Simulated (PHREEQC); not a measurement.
HCl is added in steps, without added water, to 1 kg of water holding 1.2 mmol/kgw H2SO4, 0.0036 mmol/kgw H4SiO4 and 7.9 mmol/kgw KH2PO4, at 25 °C. Oxygen alone is held at its pressure in air (log pO2 = -0.68). The system is closed to CO2. Only these solids could form: Chalcedony.

Base run: PHREEQC, ion-association model, wateq4f.dat. Each further column changes one thing. The table gives HSO4- (mol/kgw).

| HCl added (mol) | base | KH2PO4 replaced by K2HPO4 at the same molality | H4SiO4 replaced by (NH4)2SiF6 at the same molality | KH2PO4 from 0.0079 to 0.00869 mol/kgw | no solid may form |
|---|---|---|---|---|---|
| 0 | 8.86e-5 | (withheld) | 8.86e-5 | 8.40e-5 | 8.86e-5 |
| 0.00175 | 0.000150 | 7.69e-9 | 0.000150 | 0.000143 | 0.000150 |
| 0.0035 | 0.000207 | 2.05e-8 | 0.000207 | 0.000198 | 0.000207 |
| 0.00525 | 0.000261 | 2.07e-7 | 0.000261 | 0.000250 | 0.000261 |
| 0.007 | 0.000310 | (withheld) | 0.000310 | 0.000299 | 0.000310 |
| 0.00875 | 0.000355 | (withheld) | 0.000355 | 0.000344 | 0.000355 |
| 0.0105 | 0.000397 | (withheld) | 0.000396 | 0.000385 | 0.000397 |
| 0.01225 | 0.000434 | (withheld) | 0.000434 | 0.000423 | 0.000434 |
| 0.014 | 0.000469 | (withheld) | 0.000469 | 0.000457 | 0.000469 |

Question: Complete the blanks.

Answer: 
- 0, KH2PO4 replaced by K2HPO4 at the same molality: 3.04e-9
- 0.007, KH2PO4 replaced by K2HPO4 at the same molality: 5.05e-5
- 0.00875, KH2PO4 replaced by K2HPO4 at the same molality: 0.000108
- 0.0105, KH2PO4 replaced by K2HPO4 at the same molality: 0.000163
- 0.01225, KH2PO4 replaced by K2HPO4 at the same molality: 0.000215
- 0.014, KH2PO4 replaced by K2HPO4 at the same molality: 0.000264

H3PO4, which wateq4f.dat lacks, is added to it with the constant of phreeqc.dat. SiF6-2 is the database's only silicon fluoride.
